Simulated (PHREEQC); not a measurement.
# Hard or scaling water: an equilibrium model

Dissolve 0.0083 mol SrCl2, 0.06 mol Na2SO4 and 0.32 mol NaCl per kg of water at 25 °C. Closed to the air; pH follows from the charge balance.

Model: ion-association model, phreeqc.dat, run in PHREEQC.

No solid was allowed to form.

Problem. Estimate the ionic strength, density, specific conductance.

Solution. ionic strength 0.480 mol/kgw; density 1.018 g/cm³; specific conductance 37300 µS/cm.

Problem. In which forms is S present?

Solution. SO4-2 66 %, NaSO4- 30 %, SrSO4 3.8 % of the S.

Saturation is exceeded, for instance for Celestite; the values hold only as long as no solid forms.
